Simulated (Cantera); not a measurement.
Predominance diagram of Ti at 1027 °C against the partial pressures of O2 and CO (log10, bar). Standard-state values (1 bar) from the NASA 1993 polynomials, evaluated with Cantera. Candidates: Ti(β), TiC(s), TiO(s), TiO2(rutile), Ti2O3(s), Ti3O5(s), Ti4O7(s). Only these pure phases compete in this equilibrium. TiC, TiO: taken at fixed stoichiometry. Not in the tables: Magnéli phases beyond Ti4O7, TiC-TiO solid solutions.

**Question.** Which phase is stable at these pairs, and which metal-bearing vapour leads over it? (-11.8, -7.8); (-23.6, -8.9); (-8.4, -6.7); (-8.4, -3.3); (-23.6, -4.4); (-1.7, -5.6); (-13.5, -1.1)

**Answer.** 
```json
[
 {"log p(O2)": "-11.8", "log p(CO)": "-7.8", "phase": "TiO2(rutile)", "chief vapour": "TiO2", "log p (bar)": "-15.3"},
 {"log p(O2)": "-23.6", "log p(CO)": "-8.9", "phase": "Ti2O3(s)", "chief vapour": "TiO", "log p (bar)": "-14.8"},
 {"log p(O2)": "-8.4", "log p(CO)": "-6.7", "phase": "TiO2(rutile)", "chief vapour": "TiO2", "log p (bar)": "-15.3"},
 {"log p(O2)": "-8.4", "log p(CO)": "-3.3", "phase": "TiO2(rutile)", "chief vapour": "TiO2", "log p (bar)": "-15.3"},
 {"log p(O2)": "-23.6", "log p(CO)": "-4.4", "phase": "Ti2O3(s)", "chief vapour": "TiO", "log p (bar)": "-14.8"},
 {"log p(O2)": "-1.7", "log p(CO)": "-5.6", "phase": "TiO2(rutile)", "chief vapour": "TiO2", "log p (bar)": "-15.3"},
 {"log p(O2)": "-13.5", "log p(CO)": "-1.1", "phase": "TiO2(rutile)", "chief vapour": "TiO2", "log p (bar)": "-15.3"}
]
```
